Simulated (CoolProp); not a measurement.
The fluid at 298.15 K and 0.234 MPa flows at 2.7 m/s in a round tube of 20 mm bore and 0.25 µm roughness, fully developed (64/Re and Nu = 3.66 if laminar; Colebrook and Gnielinski if turbulent). The same conditions are run with several fluids, on thermodynamics alone (safety and materials aside).

Values from CoolProp's reference Helmholtz-energy equation of state of each fluid (R1234yf: Lemmon 2022; methane: Setzmann 1991; R13: Platzer 1990; sulfur hexafluoride: Guder 2009; CH2F2 (R32): Tillner-Roth 1997). The equations of Platzer and Polt are older, rougher fits.

```json
[
 {"fluid": "R1234yf", "Reynolds number": "___", "Darcy friction factor": "0.0210", "pressure drop (Pa/m)": "43.4", "heat-transfer coefficient (W/(m² K))": "79.0", "mass flow (kg/h)": "34.7"},
 {"fluid": "methane", "Reynolds number": "7320", "Darcy friction factor": "0.0336", "pressure drop (Pa/m)": "9.31", "heat-transfer coefficient (W/(m² K))": "___", "mass flow (kg/h)": "4.64"},
 {"fluid": "R13", "Reynolds number": "___", "Darcy friction factor": "___", "pressure drop (Pa/m)": "40.9", "heat-transfer coefficient (W/(m² K))": "54.4", "mass flow (kg/h)": "30.8"},
 {"fluid": "sulfur hexafluoride", "Reynolds number": "___", "Darcy friction factor": "0.0209", "pressure drop (Pa/m)": "54.0", "heat-transfer coefficient (W/(m² K))": "73.1", "mass flow (kg/h)": "43.2"},
 {"fluid": "CH2F2 (R32)", "Reynolds number": "20400", "Darcy friction factor": "0.0258", "pressure drop (Pa/m)": "23.8", "heat-transfer coefficient (W/(m² K))": "39.6", "mass flow (kg/h)": "15.4"}
]
```

Some entries are withheld; supply them.


- R1234yf, Reynolds number: 49500
- methane, heat-transfer coefficient (W/(m² K)): 39.4
- R13, Reynolds number: 37900
- R13, Darcy friction factor: 0.0223
- sulfur hexafluoride, Reynolds number: 50200

Transport values come from each fluid's own correlations; those of R1234yf, R13, CH2F2 (R32) are estimates that may be off by 10 % or more.
